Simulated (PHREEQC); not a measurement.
Predominance of Mn at 25 °C: total Mn 0.0001 mol/kgw, in an inert sodium salt; pH is set by adding NaOH or an inert acid, and the ionic strength runs from 0.10 to 0.63 mol/kgw over the map. No CO2 enters from the air. The second axis is log10 of total C(4) in mol/kgw; Mn is present as Mn(2), closed to oxygen. Solids allowed: Rhodochrosite, Pyrochroite. Others were left out.  Each point names the form that holds most of the Mn.

Equilibrium calculation in PHREEQC: ion-association model, wateq4f.dat.

Task: At log total C(4) = -4, how does the predominant form change with pH (grid from 1 to 13, step 0.75)?

Result: Mn+2 at pH 1 to 7.75; Rhodochrosite (solid) at pH 8.5 to 10; Pyrochroite (solid) at pH 10.75 to 13.

Task: At log total C(4) = -1, how does the predominant form change with pH (grid from 1 to 13, step 0.75)?

Result: Mn+2 at pH 1 to 5.5; Rhodochrosite (solid) at pH 6.25 to 11.5; Pyrochroite (solid) at pH 12.25 to 13.

Phases and species missing from the database can't appear, and slow reactions may keep a real system off this map.
